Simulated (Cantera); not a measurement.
**Adiabatic ignition**

An adiabatic, constant-volume homogeneous reactor starts with C₂H₄ : O₂ : N₂ = 1 : 5.56 : 22.2 (molar parts), equivalence ratio 0.54, at 1000 K and 1.60 bar.

Detailed kinetics in Cantera: GRI-Mech 3.0 (53 species, 325 reactions). GRI-Mech 3.0 was tuned for natural gas; its chemistry of ethylene as a main component is partial and can be far from experiment.

```csv
t (s),T (K),P (bar),x C₂H₄,x O₂,x H₂O₂,x HCO,x HCN,x NO
6.00e-6,1000,1.60,0.0348,0.193,<1e-12,<1e-12,<1e-12,<1e-12
1.61e-5,1000,1.60,0.0348,0.193,<1e-12,<1e-12,<1e-12,<1e-12
4.32e-5,1000,1.60,0.0348,0.193,<1e-12,<1e-12,<1e-12,<1e-12
0.000116,1000,1.60,0.0348,0.193,<1e-12,<1e-12,<1e-12,<1e-12
0.000311,1000,1.60,0.0348,0.193,<1e-12,<1e-12,<1e-12,<1e-12
0.000834,1000,1.60,0.0348,0.193,<1e-12,<1e-12,<1e-12,<1e-12
0.00224,1000,1.60,0.0348,0.193,<1e-12,<1e-12,<1e-12,<1e-12
0.00600,1000,1.60,0.0348,0.193,<1e-12,<1e-12,<1e-12,<1e-12
0.0161,1000,1.60,0.0348,0.193,<1e-12,<1e-12,<1e-12,<1e-12
0.0432,1000,1.60,0.0348,0.193,<1e-12,<1e-12,<1e-12,<1e-12
0.116,1000,1.60,0.0348,0.193,3.70e-12,<1e-12,<1e-12,<1e-12
0.311,2438,3.92,<1e-12,0.0820,2.30e-7,4.11e-10,3.86e-12,0.0127
0.834,2438,3.92,<1e-12,0.0820,2.30e-7,4.11e-10,3.86e-12,0.0127
2.24,2438,3.92,<1e-12,0.0820,2.30e-7,4.11e-10,3.86e-12,0.0127
6.00,2438,3.92,<1e-12,0.0820,2.30e-7,4.11e-10,3.86e-12,0.0127
```
x: mole fraction; the columns are a selection and need not sum to one.

```json
{
 "time_of_steepest_temperature_rise": "0.180 s",
 "temperature at 6.00 s": "2438 K",
 "equilibrium_temperature": "2438 K",
 "x(C₂H₄) at 6.00 s": "<1e-12 (gas-phase equilibrium <1e-12)",
 "x(O₂) at 6.00 s": "0.0820 (gas-phase equilibrium 0.0820)",
 "x(H₂O₂) at 6.00 s": "2.30e-7 (gas-phase equilibrium 2.30e-7)"
}
```
